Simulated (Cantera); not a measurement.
Cantera run:

```python
import numpy as np
import cantera as ct

gas_names = """
    O2 F2
""".split()
cond_names = """
    Cu(cr) CuF2(s) CuO(s) Cu2O(s)
""".split()


# ... load() reads the species with a 1 bar reference pressure and builds the phases ...
species = {s.name: s for s in load("nasa_gas.yaml", gas_names) + load("nasa_condensed.yaml", cond_names)}
T = 925
g = {n: (s.thermo.h(T) - T * s.thermo.s(T)) / (ct.gas_constant * T * np.log(10)) for n, s in species.items()}
valid = cond_names  # the entries whose range holds T


def stable(la, lb):
    # potentials (over RT ln 10) of the two non-metals from log10 p(O2) and log10 p(F2) in bar
    mu = {}
    mu["O"] = (g["O2"] + la) / 2
    mu["F"] = (g["F2"] + lb) / 2
    cost = {}
    for n in valid:
        c = species[n].composition
        cost[n] = (g[n] - sum(c.get(e, 0) * m for e, m in mu.items())) / c["Cu"]
    return min(cost, key=cost.get)


results = []
for lb in [0, -2.8, -5.6, -8.4, -11.2, -14, -16.8, -19.6, -22.4, -25.2, -28]:
    row = [stable(la, lb) for la in [-37, -34.9, -32.9, -30.8, -28.8, -26.7, -24.7, -22.6, -20.6, -18.5, -16.4, -14.4, -12.3, -10.3, -8.2, -6.2, -4.1, -2.1, 0]]
    results.append(row)
    print(f"{lb:6.1f}  " + " ".join(f"{valid.index(n):x}" for n in row))
print("key: " + ", ".join(f"{i:x} {n}" for i, n in enumerate(valid)))
```

Result:

```
   0.0  1 1 1 1 1 1 1 1 1 1 1 1 1 1 1 1 1 1 1
  -2.8  1 1 1 1 1 1 1 1 1 1 1 1 1 1 1 1 1 1 1
  -5.6  1 1 1 1 1 1 1 1 1 1 1 1 1 1 1 1 1 1 1
  -8.4  1 1 1 1 1 1 1 1 1 1 1 1 1 1 1 1 1 1 1
 -11.2  1 1 1 1 1 1 1 1 1 1 1 1 1 1 1 1 1 1 1
 -14.0  1 1 1 1 1 1 1 1 1 1 1 1 1 1 1 1 1 1 1
 -16.8  1 1 1 1 1 1 1 1 1 1 1 1 1 1 1 1 1 1 1
 -19.6  1 1 1 1 1 1 1 1 1 1 1 1 1 1 1 1 1 2 2
 -22.4  1 1 1 1 1 1 1 1 1 1 1 1 1 3 3 3 2 2 2
 -25.2  0 0 0 0 0 0 0 0 0 0 0 0 0 3 3 3 2 2 2
 -28.0  0 0 0 0 0 0 0 0 0 0 0 0 0 3 3 3 2 2 2
key: 0 Cu(cr), 1 CuF2(s), 2 CuO(s), 3 Cu2O(s)
```

Standard-state values (1 bar) from the NASA 1993 polynomials, evaluated with Cantera.
